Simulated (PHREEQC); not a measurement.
PHREEQC input (ion-association model, wateq4f.dat):

```
SOLUTION_SPECIES
  2 NO3- + 12 H+ + 10 e- = N2 + 6 H2O  # shut off: nitrate stays nitrate
    -log_k -100
    -delta_h 0
    -analytic -100
SOLUTION 1
  temp 65
  units mol/kgw
  pH 7 charge
  Cl 0.0086
  Pb 0.0043
  N(5) 0.002962
  Cu(2) 3.1e-05
SOLUTION 2
  temp 65
  units mol/kgw
  pH 7 charge
  S(6) 0.270132
  Ni 0.01
  Fe(3) 8.8e-05
END
SELECTED_OUTPUT 1
  -reset false
  -pH true
  -pe true
  -ionic_strength true
  -water true
  -totals Cl Cu Fe N Ni Pb S Cu(1) Cu(2) Fe(2)
    Fe(3) N(5) N(3) N(0) N(-3) S(-2) S(6)
  -molalities H+ Cl- Cu+2 Fe+2 NO3- Ni+2 Pb+2 SO4-2 Fe+3 FeOH+2
    FeOH+ Fe(OH)3- FeSO4+ FeCl+2 FeCl2+ FeCl3 FeSO4 NH3 HSO4- H2S
    HS- S-2 O2 Fe(OH)2+ Fe(OH)3 Fe(OH)4- Fe(OH)2 NH4+ NH4SO4- FeHSO4+
    OH- FeHSO4+2 CuCl2- CuCl3-2 Cu+ CuCl+ CuCl2 CuCl3- CuCl4-2 CuOH+
    Cu(OH)2 Cu(OH)3- Cu(OH)4-2 Cu2(OH)2+2 CuSO4 Cu(HS)3- Fe(SO4)2- Fe2(OH)2+4 Fe3(OH)4+5 PbCl+
    PbCl2 PbCl3- PbCl4-2 PbOH+ Pb(OH)2 Pb(OH)3- Pb2OH+3 PbNO3+ PbSO4 Pb(HS)2
    Pb(HS)3- Pb3(OH)4+2 NO2- NiCl+ NiOH+ Ni(OH)2 Ni(OH)3- NiSO4 Pb(OH)4-2 Pb(SO4)2-2
    Fe(HS)2 Fe(HS)3- NiCl2 Ni(SO4)2-2 FeCl+
  -equilibrium_phases Goethite Tenorite Brochantite Antlerite Atacamite Cu2(OH)3NO3 Litharge Anglesite Cotunnite Laurionite
    Larnakite Ni(OH)2 Ni4(OH)6SO4 Chalcanthite Morenosite
PRINT
  -reset false
MIX 1
  1 1
  2 0
EQUILIBRIUM_PHASES 1
  Goethite 0 0
  Tenorite 0 0
  Brochantite 0 0
  Antlerite 0 0
  Atacamite 0 0
  Cu2(OH)3NO3 0 0
  Litharge 0 0
  Anglesite 0 0
  Cotunnite 0 0
  Laurionite 0 0
  Larnakite 0 0
  Ni(OH)2 0 0
  Ni4(OH)6SO4 0 0
  Chalcanthite 0 0
  Morenosite 0 0
  O2(g) -0.68 10
END
# ... the last block is repeated for the other 20 points of share of solution B
```

Selected output (columns that matter, 14 of 21 rows; share of solution B added in front):

```
share of solution B	pH	mu	Cl	Cu	Fe	N	Ni	Pb	S	m_H+	m_Cl-	m_Cu+2	Goethite	Anglesite
0	2.5847	0.013216	0.0086	3.1e-05	0	0.002962	0	0.0043	0	0.0029	0.0073345	2.8992e-05	0	0
0.1	1.5159	0.042666	0.00774	2.79e-05	8.8e-06	0.0026658	0.001	5.3156e-05	0.023196	0.035836	0.0077219	2.1594e-05	0	0.0038168
0.15	1.3835	0.058704	0.00731	2.635e-05	1.32e-05	0.0025177	0.0015	4.8964e-05	0.036914	0.049397	0.0072922	2.0189e-05	0	0.003606
0.25	1.2073	0.089349	0.00645	2.325e-05	2.2e-05	0.0022215	0.0025	4.6419e-05	0.064354	0.075757	0.0064319	1.7864e-05	0	0.0031786
0.3	1.1422	0.10429	0.00602	2.17e-05	2.64e-05	0.0020734	0.003	4.5958e-05	0.078076	0.088731	0.0060019	1.6754e-05	0	0.002964
0.4	1.0373	0.13374	0.00516	1.86e-05	3.52e-05	0.0017772	0.004	4.5499e-05	0.10552	0.11444	0.0051424	1.4522e-05	0	0.0025345
0.45	0.99377	0.14831	0.00473	1.705e-05	3.96e-05	0.0016291	0.0045	4.5363e-05	0.11924	0.12721	0.0047129	1.3388e-05	0	0.0023196
0.55	0.91868	0.17724	0.00387	1.395e-05	4.84e-05	0.0013329	0.0055	4.5133e-05	0.14668	0.15263	0.0038545	1.1077e-05	0	0.0018899
0.6	0.88582	0.19161	0.00344	1.24e-05	5.28e-05	0.0011848	0.006	4.5013e-05	0.1604	0.16529	0.0034256	9.8985e-06	0	0.001675
0.7	0.82718	0.22023	0.00258	9.3e-06	6.16e-05	0.0008886	0.007	4.4735e-05	0.18785	0.19054	0.0025682	7.4994e-06	0	0.0012453
0.75	0.80077	0.23449	0.00215	7.75e-06	6.6e-05	0.0007405	0.0075	4.4572e-05	0.20157	0.20314	0.0021397	6.2795e-06	0	0.0010304
0.85	0.7526	0.2629	0.00129	4.65e-06	7.48e-05	0.0004443	0.0085	4.419e-05	0.22901	0.22828	0.0012834	3.8021e-06	0	0.00060081
0.9	0.7305	0.27707	0.00086	3.1e-06	7.92e-05	0.0002962	0.009	4.3971e-05	0.24273	0.24083	0.0008554	2.5457e-06	0	0.00038603
1	0.68955	0.30526	0	0	8.8e-05	0	0.01	0	0.27013	0.26592	0	0	0	0
```

Complexes and solids missing from the database can't appear. Constants without temperature data keep their 25 °C values here.
